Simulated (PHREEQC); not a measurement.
PHREEQC input (ion-association model, wateq4f.dat):

```
SOLUTION 1
  temp 85
  units mg/kgw
  pH 4.14
  pe 10.4
  Na 2340
  K 12.4
  Ca 689
  Mg 89.7
  Cl 327 charge
  S(6) 6590 as SO4
  Zn 41.9
  B 0.301
END
```

Output (species under 1e-12 mol/kgw left out):

```
Initial solution 1.

-----------------------------Solution composition------------------------------

	Elements           Molality       Moles

	B                 2.784e-05   2.784e-05
	Ca                1.719e-02   1.719e-02
	Cl                8.651e-03   8.651e-03  Charge balance
	K                 3.171e-04   3.171e-04
	Mg                3.690e-03   3.690e-03
	Na                1.018e-01   1.018e-01
	S(6)              6.860e-02   6.860e-02
	Zn                6.410e-04   6.410e-04

----------------------------Description of solution----------------------------

                                       pH  =   4.140
                                       pe  =  10.400
                        Activity of water  =   0.997
                 Ionic strength (mol/kgw)  =   1.686e-01
                       Mass of water (kg)  =   1.000e+00
                 Total alkalinity (eq/kg)  =  -7.071e-04
                       Temperature (°C)  =  85.00
                  Electrical balance (eq)  =   1.796e-16
 Percent error, 100*(Cat-|An|)/(Cat+|An|)  =   0.00
                               Iterations  =   9
                                  Total H  = 1.110132e+02
                                  Total O  = 5.578070e+01

----------------------------Distribution of species----------------------------

                                               Log       Log       Log    mole V
   Species          Molality    Activity  Molality  Activity     Gamma  cm³/mol

   H+              9.232e-05   7.244e-05    -4.035    -4.140    -0.105      0.00
   OH-             6.014e-09   4.165e-09    -8.221    -8.380    -0.160     (0)
   H2O             5.551e+01   9.969e-01     1.744    -0.001     0.000     18.60
B             2.784e-05
   H3BO3           2.784e-05   2.895e-05    -4.555    -4.538     0.017     (0)
   H2BO3-          8.580e-10   5.721e-10    -9.066    -9.243    -0.176     (0)
Ca            1.719e-02
   CaSO4           9.199e-03   9.564e-03    -2.036    -2.019     0.017     (0)
   Ca+2            7.975e-03   2.344e-03    -2.098    -2.630    -0.532     (0)
   CaHSO4+         1.659e-05   1.205e-05    -4.780    -4.919    -0.139     (0)
   CaOH+           7.209e-12   5.353e-12   -11.142   -11.271    -0.129     (0)
Cl            8.651e-03
   Cl-             8.635e-03   6.015e-03    -2.064    -2.221    -0.157     (0)
   ZnCl+           1.503e-05   1.058e-05    -4.823    -4.976    -0.152     (0)
   ZnCl2           7.835e-08   8.145e-08    -7.106    -7.089     0.017     (0)
   ZnCl3-          1.054e-09   7.418e-10    -8.977    -9.130    -0.152     (0)
   ZnOHCl          1.904e-10   1.979e-10    -9.720    -9.703     0.017     (0)
   ZnCl4-2         1.205e-11   3.322e-12   -10.919   -11.479    -0.560     (0)
K             3.171e-04
   K+              2.632e-04   1.833e-04    -3.580    -3.737    -0.157     (0)
   KSO4-           5.395e-05   3.949e-05    -4.268    -4.403    -0.135     (0)
Mg            3.690e-03
   MgSO4           2.828e-03   2.940e-03    -2.549    -2.532     0.017     (0)
   Mg+2            8.617e-04   2.701e-04    -3.065    -3.569    -0.504     (0)
   MgOH+           1.635e-09   1.227e-09    -8.786    -8.911    -0.125     (0)
Na            1.018e-01
   Na+             9.361e-02   6.785e-02    -1.029    -1.168    -0.140     (0)
   NaSO4-          8.178e-03   5.986e-03    -2.087    -2.223    -0.135     (0)
O(0)          8.186e-12
   O2              4.093e-12   4.255e-12   -11.388   -11.371     0.017     (0)
S(6)          6.860e-02
   SO4-2           4.726e-02   1.283e-02    -1.326    -1.892    -0.566     (0)
   CaSO4           9.199e-03   9.564e-03    -2.036    -2.019     0.017     (0)
   NaSO4-          8.178e-03   5.986e-03    -2.087    -2.223    -0.135     (0)
   MgSO4           2.828e-03   2.940e-03    -2.549    -2.532     0.017     (0)
   HSO4-           5.982e-04   4.275e-04    -3.223    -3.369    -0.146     (0)
   ZnSO4           3.068e-04   3.189e-04    -3.513    -3.496     0.017     (0)
   Zn(SO4)2-2      8.145e-05   2.264e-05    -4.089    -4.645    -0.556     (0)
   KSO4-           5.395e-05   3.949e-05    -4.268    -4.403    -0.135     (0)
   CaHSO4+         1.659e-05   1.205e-05    -4.780    -4.919    -0.139     (0)
Zn            6.410e-04
   ZnSO4           3.068e-04   3.189e-04    -3.513    -3.496     0.017     (0)
   Zn+2            2.376e-04   7.221e-05    -3.624    -4.141    -0.517     (0)
   Zn(SO4)2-2      8.145e-05   2.264e-05    -4.089    -4.645    -0.556     (0)
   ZnCl+           1.503e-05   1.058e-05    -4.823    -4.976    -0.152     (0)
   ZnCl2           7.835e-08   8.145e-08    -7.106    -7.089     0.017     (0)
   ZnOH+           6.633e-08   4.816e-08    -7.178    -7.317    -0.139     (0)
   ZnCl3-          1.054e-09   7.418e-10    -8.977    -9.130    -0.152     (0)
   ZnOHCl          1.904e-10   1.979e-10    -9.720    -9.703     0.017     (0)
   ZnCl4-2         1.205e-11   3.322e-12   -10.919   -11.479    -0.560     (0)

------------------------------Saturation indices-------------------------------

  Phase               SI** log IAP   log K(358 K,   1 atm)

  Bianchite        -4.26     -6.04   -1.78  ZnSO4:6H2O
  Brucite          -8.80      4.71   13.51  Mg(OH)2
  Epsomite         -3.68     -5.47   -1.79  MgSO4:7H2O
  Goslarite        -4.49     -6.04   -1.55  ZnSO4:7H2O
  Gypsum            0.24     -4.52   -4.77  CaSO4:2H2O
  H2(g)           -29.08    -32.45   -3.37  H2
  H2O(g)           -0.22     -0.00    0.22  H2O
  Halite           -5.08     -3.39    1.69  NaCl
  Mirabilite       -5.46     -4.24    1.22  Na2SO4:10H2O
  O2(g)            -8.26    -11.37   -3.11  O2
  Portlandite     -13.35      5.65   18.99  Ca(OH)2
  Thenardite       -3.98     -4.23   -0.25  Na2SO4
  Zincite(c)       -4.32      4.14    8.46  ZnO
  Zincosite        -6.69     -6.03    0.65  ZnSO4
  Zn(OH)2-a        -8.31      4.14   12.45  Zn(OH)2
  Zn(OH)2-b        -7.61      4.14   11.75  Zn(OH)2
  Zn(OH)2-c        -8.06      4.14   12.20  Zn(OH)2
  Zn(OH)2-e        -7.36      4.14   11.50  Zn(OH)2
  Zn(OH)2-g        -7.57      4.14   11.71  Zn(OH)2
  Zn2(OH)2SO4      -9.40     -1.90    7.50  Zn2(OH)2SO4
  Zn2(OH)3Cl      -13.29      1.91   15.20  Zn2(OH)3Cl
  Zn3O(SO4)2      -19.34     -7.93   11.41  ZnO:2ZnSO4
  Zn4(OH)6SO4     -22.03      6.37   28.40  Zn4(OH)6SO4
  Zn5(OH)8Cl2     -30.54      7.96   38.50  Zn5(OH)8Cl2
  ZnCl2           -13.47     -8.58    4.88  ZnCl2
  ZnMetal         -46.18    -24.94   21.24  Zn
  ZnO(a)           -7.17      4.14   11.31  ZnO
  ZnSO4:H2O        -4.16     -6.03   -1.88  ZnSO4:H2O

**For a gas, SI = log10(fugacity). Fugacity = pressure * phi / 1 atm.
  For ideal gases, phi = 1.
```

No solid was allowed to form. The solution is supersaturated, for example in Gypsum, so a real one may precipitate; this is no full list. Away from 25 °C the constants follow the database's enthalpies or fits; those with neither stay at their 25 °C values. Rows of some solids may be left out of the saturation table. Solids whose constants lack an enthalpy keep their 25 °C log K in the table.
